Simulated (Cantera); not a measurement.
Input: 1 mol Si2H6, 0.16 mol O2, a varied amount of H2, equilibrated at 188 Torr.

Method: chemical equilibrium by Gibbs-energy minimisation in Cantera with the NASA 1993 tables (ideal gas, pure condensed phases). Candidate condensed phases: H2O, Si, SiO2; 18 gas species. The feed counts by its element totals alone. Each liquid is taken as pure. Mutual solubility and eutectic melting of coexisting phases are not modelled. The tables hold silica as quartz up to 1696 K and as liquid above; real silica turns to tridymite and cristobalite and melts near 1996 K. Kinetics and transport are ignored.

Stable condensed phases, one row left out:

```
T in K \ n(H2) in mol
         0.11 0.17 0.27 0.42 0.65    1  1.6  2.5  3.8    6
   2075     A    A    A    A    A    A    A    A    A    A
   2025     A    A    A    A    A    A    A    A    A    A
   1975     A    A    A    A    A    A    A    A    A    A
   1925     A    A    A    A    A    A    A    A    A    A
   1875     A    A    A    A    A    A    A    A    A    A
   1825     A    A    A    A    A    A    A    A    A    A
   1725     B    B    B    B    B    B    A    A    A    A
   1675     B    B    B    B    B    B    B    B    B    A
```

A: Si; B: Si + SiO2.

**Question.** Give the row for 1775 K.

**Answer.** 0.11: Si; 0.17: Si; 0.27: Si; 0.42: Si; 0.65: Si; 1: Si; 1.6: Si; 2.5: Si; 3.8: Si; 6: Si.
